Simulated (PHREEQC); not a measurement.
Spent oxide etchant (model solution)

Consider water at 25 °C with 0.0022 mol/kgw HF, 6.6e-05 mol/kgw (NH4)2SiF6, 0.022 mol/kgw H3BO3 and 3.3e-05 mol/kgw H2SO4. Closed to the air; pH follows from the charge balance.

All values are PHREEQC results (ion-association model, wateq4f.dat), not measurements.

Q: Give the saturation index SI = log(IAP/K) of SiO2(a) (SiO2), Quartz (SiO2), Chalcedony (SiO2), before anything precipitates. Which could form?

A: SiO2(a) -1.47; Quartz -0.21; Chalcedony -0.64. All of them are undersaturated. (pH 3.05.)

SiF6-2 is the database's only silicon fluoride. Real BF4- forms and hydrolyses slowly; the run takes it at equilibrium.
